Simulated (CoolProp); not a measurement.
A single-stage vapour-compression cycle with the fluid: evaporating at 318.15 K (dew point), condensing at 343.15 K (bubble point), superheat 2 K, subcooling 8 K, compressor efficiency 0.8, no pressure losses. The same conditions are run with several fluids, on thermodynamics alone (safety and materials aside).

Computed with CoolProp (reference Helmholtz-energy equation of state of each fluid (R245ca: Zhou 2016; chloromethane (R40): Thol 2014; the fluoroketone C6F12O (FK-5-1-12): McLinden 2015; R123: Younglove 1994; R1234yf: Lemmon 2022; R236FA: Pan 2012)).

| fluid | cooling COP | pressure ratio | discharge temperature (K) | refrigerating effect (kJ/kg) | volumetric capacity (kJ/m³) |
|---|---|---|---|---|---|
| R245ca | 9.66 | 2.13 | 343.2 | 170 | 1880 |
| chloromethane (R40) | 9.36 | 1.79 | 366.9 | 321 | 7100 |
| the fluoroketone C6F12O (FK-5-1-12) | 9.35 | 2.26 | 343.2 | (withheld) | 794 |
| R123 | (withheld) | (withheld) | (withheld) | 146 | 1630 |
| R1234yf | (withheld) | 1.77 | 346.6 | (withheld) | 6750 |
| R236FA | 9.25 | 1.94 | 343.2 | 113 | (withheld) |

Some entries are withheld; supply them.


- the fluoroketone C6F12O (FK-5-1-12), refrigerating effect (kJ/kg): 71.8
- R123, cooling COP: 9.72
- R123, pressure ratio: 2.08
- R123, discharge temperature (K): 345.5
- R1234yf, cooling COP: 8.57
- R1234yf, refrigerating effect (kJ/kg): 104
- R236FA, volumetric capacity (kJ/m³): 3780

The compression ends wet for: R245ca; the fluoroketone C6F12O (FK-5-1-12); R236FA.
